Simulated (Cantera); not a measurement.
A Cantera script and what it prints.

```python
import numpy as np
import cantera as ct

gas_names = [...]  # 123 gases of nasa_gas.yaml made of C, H, O, Si
cond_names = """
    C(gr) C6H6(L) C7H8(L) C8H18(L),n-octa H2O(s) H2O(L) Si(cr) Si(L) SiC(b) SiO2(Lqz) SiO2(hqz) SiO2(L)
""".split()


# ... load() reads the species with a 1 bar reference pressure and builds the phases ...
atoms = {
    'SiC': {'Si': 1, 'C': 1},
    'CO2': {'C': 1, 'O': 2},
    'H2': {'H': 2},
}
top_T = {'C(gr)': 4500, 'SiC(b)': 3050}  # K; cautious upper limits of use, not melting points


# ... equilibrate(T, P, feed) seeds the gas with the atoms and calls Mixture.equilibrate('TP', solver="vcs", rtol=1e-11, max_steps=5000) ...
results = []
P = 20000  # Pa
for T in [1100, 1150, 1200, 1250, 1300, 1350, 1400, 1450, 1500, 1550, 1600]:
    for m in [0.03, 0.05, 0.082, 0.14, 0.22, 0.37, 0.6, 1]:
        feed = {'SiC': 1, 'CO2': m, 'H2': 1.4}  # mol
        mix = equilibrate(T, P, feed)
        results.append((T, P, feed, dict(zip(mix.species_names, mix.species_moles))))

for T, P, feed, n in results:
    print(f"{T:7g} {feed['CO2']:10.4g}  " + (" + ".join(c for c in cond_names if n.get(c, 0) > 1e-12) or "gas only"))
```

Output:

```
   1100       0.03  C(gr) + SiC(b) + SiO2(hqz)
   1100       0.05  C(gr) + SiC(b) + SiO2(hqz)
   1100      0.082  C(gr) + SiC(b) + SiO2(hqz)
   1100       0.14  C(gr) + SiC(b) + SiO2(hqz)
   1100       0.22  C(gr) + SiC(b) + SiO2(hqz)
   1100       0.37  C(gr) + SiC(b) + SiO2(hqz)
   1100        0.6  C(gr) + SiC(b) + SiO2(hqz)
   1100          1  C(gr) + SiC(b) + SiO2(hqz)
   1150       0.03  C(gr) + SiC(b) + SiO2(hqz)
   1150       0.05  C(gr) + SiC(b) + SiO2(hqz)
   1150      0.082  C(gr) + SiC(b) + SiO2(hqz)
   1150       0.14  C(gr) + SiC(b) + SiO2(hqz)
   1150       0.22  C(gr) + SiC(b) + SiO2(hqz)
   1150       0.37  C(gr) + SiC(b) + SiO2(hqz)
   1150        0.6  C(gr) + SiC(b) + SiO2(hqz)
   1150          1  C(gr) + SiC(b) + SiO2(hqz)
   1200       0.03  C(gr) + SiC(b) + SiO2(hqz)
   1200       0.05  C(gr) + SiC(b) + SiO2(hqz)
   1200      0.082  C(gr) + SiC(b) + SiO2(hqz)
   1200       0.14  C(gr) + SiC(b) + SiO2(hqz)
   1200       0.22  C(gr) + SiC(b) + SiO2(hqz)
   1200       0.37  C(gr) + SiC(b) + SiO2(hqz)
   1200        0.6  C(gr) + SiC(b) + SiO2(hqz)
   1200          1  C(gr) + SiC(b) + SiO2(hqz)
   1250       0.03  C(gr) + SiC(b) + SiO2(hqz)
   1250       0.05  C(gr) + SiC(b) + SiO2(hqz)
   1250      0.082  C(gr) + SiC(b) + SiO2(hqz)
   1250       0.14  C(gr) + SiC(b) + SiO2(hqz)
   1250       0.22  C(gr) + SiC(b) + SiO2(hqz)
   1250       0.37  C(gr) + SiC(b) + SiO2(hqz)
   1250        0.6  C(gr) + SiC(b) + SiO2(hqz)
   1250          1  C(gr) + SiC(b) + SiO2(hqz)
   1300       0.03  C(gr) + SiC(b) + SiO2(hqz)
   1300       0.05  C(gr) + SiC(b) + SiO2(hqz)
   1300      0.082  C(gr) + SiC(b) + SiO2(hqz)
   1300       0.14  C(gr) + SiC(b) + SiO2(hqz)
   1300       0.22  C(gr) + SiC(b) + SiO2(hqz)
   1300       0.37  C(gr) + SiC(b) + SiO2(hqz)
   1300        0.6  C(gr) + SiC(b) + SiO2(hqz)
   1300          1  C(gr) + SiC(b) + SiO2(hqz)
   1350       0.03  C(gr) + SiC(b) + SiO2(hqz)
   1350       0.05  C(gr) + SiC(b) + SiO2(hqz)
   1350      0.082  C(gr) + SiC(b) + SiO2(hqz)
   1350       0.14  C(gr) + SiC(b) + SiO2(hqz)
   1350       0.22  C(gr) + SiC(b) + SiO2(hqz)
   1350       0.37  C(gr) + SiC(b) + SiO2(hqz)
   1350        0.6  C(gr) + SiC(b) + SiO2(hqz)
   1350          1  C(gr) + SiC(b) + SiO2(hqz)
   1400       0.03  C(gr) + SiC(b) + SiO2(hqz)
   1400       0.05  C(gr) + SiC(b) + SiO2(hqz)
   1400      0.082  C(gr) + SiC(b) + SiO2(hqz)
   1400       0.14  C(gr) + SiC(b) + SiO2(hqz)
   1400       0.22  C(gr) + SiC(b) + SiO2(hqz)
   1400       0.37  C(gr) + SiC(b) + SiO2(hqz)
   1400        0.6  C(gr) + SiC(b) + SiO2(hqz)
   1400          1  C(gr) + SiC(b) + SiO2(hqz)
   1450       0.03  SiC(b) + SiO2(hqz)
   1450       0.05  SiC(b) + SiO2(hqz)
   1450      0.082  C(gr) + SiC(b) + SiO2(hqz)
   1450       0.14  C(gr) + SiC(b) + SiO2(hqz)
   1450       0.22  C(gr) + SiC(b) + SiO2(hqz)
   1450       0.37  C(gr) + SiC(b) + SiO2(hqz)
   1450        0.6  C(gr) + SiC(b) + SiO2(hqz)
   1450          1  C(gr) + SiC(b) + SiO2(hqz)
   1500       0.03  SiC(b) + SiO2(hqz)
   1500       0.05  SiC(b) + SiO2(hqz)
   1500      0.082  SiC(b) + SiO2(hqz)
   1500       0.14  C(gr) + SiC(b) + SiO2(hqz)
   1500       0.22  C(gr) + SiC(b) + SiO2(hqz)
   1500       0.37  C(gr) + SiC(b) + SiO2(hqz)
   1500        0.6  C(gr) + SiC(b) + SiO2(hqz)
   1500          1  C(gr) + SiC(b) + SiO2(hqz)
   1550       0.03  SiC(b) + SiO2(hqz)
   1550       0.05  SiC(b) + SiO2(hqz)
   1550      0.082  SiC(b) + SiO2(hqz)
   1550       0.14  SiC(b) + SiO2(hqz)
   1550       0.22  SiC(b) + SiO2(hqz)
   1550       0.37  C(gr) + SiC(b) + SiO2(hqz)
   1550        0.6  C(gr) + SiC(b) + SiO2(hqz)
   1550          1  C(gr) + SiC(b) + SiO2(hqz)
   1600       0.03  SiC(b) + SiO2(hqz)
   1600       0.05  SiC(b) + SiO2(hqz)
   1600      0.082  SiC(b) + SiO2(hqz)
   1600       0.14  SiC(b) + SiO2(hqz)
   1600       0.22  SiC(b) + SiO2(hqz)
   1600       0.37  SiC(b) + SiO2(hqz)
   1600        0.6  SiC(b) + SiO2(hqz)
   1600          1  SiC(b) + SiO2(hqz)
```

Cantera equilibrium calculation (NASA polynomials, part measured and part estimated; ideal gas, pure solids and liquids). Mutual solubility and eutectic melting of coexisting phases are not modelled. The tables hold silica as quartz up to 1696 K and as liquid above; real silica turns to tridymite and cristobalite and melts near 1996 K.
